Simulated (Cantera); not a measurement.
A perfectly stirred reactor is fed with 2.63 % C₂H₆, 20.5 % O₂, 76.9 % N₂, equivalence ratio 0.45, at 1.28 atm; it is adiabatic with a 423 K inlet, and is followed from long to short residence time, starting on the burning branch (τ in s: 0.15, 0.066, 0.03, 0.013, 0.006, 0.0027, 0.0012, 0.00054, 0.00024, 0.00011, 4.9e-05, 2.2e-05).

Detailed kinetics in Cantera: GRI-Mech 3.0 (53 species, 325 reactions).

Problem. Predict: blow-out, bracketed by the residence times tried; x(C₂H₆) at τ = 0.150 s; x(O₂) at τ = 0.150 s; x(CO₂) at τ = 0.150 s; x(CH₄) at τ = 0.150 s; x(NO) at τ = 0.150 s; x(C₂H₆) at τ = 1.20 ms; x(O₂) at τ = 1.20 ms; x(CO₂) at τ = 1.20 ms; x(CH₄) at τ = 1.20 ms; x(NO) at τ = 1.20 ms.

Solution. 
```json
{
 "blow_out_bracketed_by_the_residence_times_tried": "burning at 1.20 ms, out at 0.540 ms",
 "x(C₂H₆) at τ = 0.150 s": "2.64e-6",
 "x(O₂) at τ = 0.150 s": "0.111",
 "x(CO₂) at τ = 0.150 s": "0.0517",
 "x(CH₄) at τ = 0.150 s": "1.17e-7",
 "x(NO) at τ = 0.150 s": "3.31e-6",
 "x(C₂H₆) at τ = 1.20 ms": "0.000107",
 "x(O₂) at τ = 1.20 ms": "0.117",
 "x(CO₂) at τ = 1.20 ms": "0.0410",
 "x(CH₄) at τ = 1.20 ms": "1.55e-5",
 "x(NO) at τ = 1.20 ms": "3.38e-7"
}
```
